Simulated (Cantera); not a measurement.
Input: 1 mol TiN, 0.027 mol C, 4.6 mol H₂, at 0.0825 Torr.

These are equilibrium values from Cantera (NASA tables, ideal gas, pure condensed phases), not measurements of a reactor. Candidate condensed phases: C, C₆H₆, C₇H₈, C₈H₁₈, Ti, TiC, TiN; 93 gas species. TiC: taken at fixed stoichiometry. Equilibrium is a limit: real reactors are often held back by kinetics, nucleation or transport.

### Question
At 2400 K, list the 6 most abundant gas species with their mole fractions, and the condensed phases.

### Answer
H 0.652, H₂ 0.185, Ti 0.108, N₂ 0.0553, HCN 0.000220, CN 3.87e-5. Condensed: TiC(s).
